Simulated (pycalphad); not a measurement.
Effect of Si content in Mg-Si-Cu

All values are pycalphad results on the COST 507 light-alloy database (1999) (1 atm), not direct measurements. The database dates from 1999; later assessments differ in places, in temperatures and in the compounds included. Amounts are mole fractions of atoms.

| alloy | liquidus (K) | first solid | solidus (K) | phases at 650 K |
|---|---|---|---|---|
| Mg-12.74Si-0.6Cu (at.%) | 1201 | MG2SI | 752 | HCP_A3 0.60, MG2SI 0.38, CUMG2 0.02 |
| Mg-19.11Si-0.6Cu (at.%) | 1278 | MG2SI | 752 | MG2SI 0.57, HCP_A3 0.41, CUMG2 0.02 |
| Mg-25.48Si-0.6Cu (at.%) | (withheld) | MG2SI | 752 | (withheld) |

Q: Fill in the missing entries.

A: 
- Mg-25.48Si-0.6Cu (at.%), liquidus (K): 1326
- Mg-25.48Si-0.6Cu (at.%), phases at 650 K: MG2SI 0.76, HCP_A3 0.22, CUMG2 0.02

Database names, with the compositions (at.%) that they take in these runs: MG2SI: Mg 67 Si 33; CUMG2: Mg 67 Cu 33. HCP_A3 is hcp.
